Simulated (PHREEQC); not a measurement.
PHREEQC input (ion-association model, phreeqc.dat):

```
SOLUTION 1
  temp 20
  units mmol/kgw
  pH 7 charge
  B 20
  S(6) 3.2
  Na 6.4
END
```

Output (species under 1e-08 mol/kgw left out):

```
Initial solution 1.

-----------------------------Solution composition------------------------------

	Elements           Molality       Moles

	B                 2.000e-02   2.000e-02
	Na                6.400e-03   6.400e-03
	S(6)              3.200e-03   3.200e-03

----------------------------Description of solution----------------------------

                                       pH  =   5.524      Charge balance
                                       pe  =   4.000
    Specific Conductance (µS/cm,  20°C)  = 655
                        Density (g/cm³)  =   0.99908
                               Volume (L)  =   1.00261
                        Activity of water  =   0.999
                 Ionic strength (mol/kgw)  =   9.473e-03
                       Mass of water (kg)  =   1.000e+00
                 Total alkalinity (eq/kg)  =  -3.778e-15
                       Temperature (°C)  =  20.00
                  Electrical balance (eq)  =   9.562e-15
 Percent error, 100*(Cat-|An|)/(Cat+|An|)  =   0.00
                               Iterations  =   6
                                  Total H  = 1.110724e+02
                                  Total O  = 5.557902e+01

----------------------------Distribution of species----------------------------

                                               Log       Log       Log    mole V
   Species          Molality    Activity  Molality  Activity     Gamma  cm³/mol

   H+              3.270e-06   2.994e-06    -5.486    -5.524    -0.038      0.00
   H2O             5.551e+01   9.995e-01     1.744    -0.000     0.000     18.05
B             2.000e-02
   H3BO3           2.000e-02   2.004e-02    -1.699    -1.698     0.001     38.83
   H2BO3-          3.879e-06   3.510e-06    -5.411    -5.455    -0.043     (0)
Na            6.400e-03
   Na+             6.335e-03   5.741e-03    -2.198    -2.241    -0.043     -1.67
   NaSO4-          6.500e-05   5.901e-05    -4.187    -4.229    -0.042     14.42
S(6)          3.200e-03
   SO4-2           3.134e-03   2.118e-03    -2.504    -2.674    -0.170     14.03
   NaSO4-          6.500e-05   5.901e-05    -4.187    -4.229    -0.042     14.42
   HSO4-           6.124e-07   5.541e-07    -6.213    -6.256    -0.043     39.97

------------------------------Saturation indices-------------------------------

  Phase               SI** log IAP   log K(293 K,   1 atm)

  H2(g)           -19.09    -22.18   -3.09  H2
  H2O(g)           -1.63     -0.00    1.63  H2O
  O2(g)           -46.82    -49.67   -2.85  O2

**For a gas, SI = log10(fugacity). Fugacity = pressure * phi / 1 atm.
  For ideal gases, phi = 1.
```

No solid was allowed to form. Species that the database lacks are ignored. Rows of some solids may be left out of the saturation table. The pe isn't typed and stays at its default of 4, so the indices of metals, sulfur and redox gases mean little.
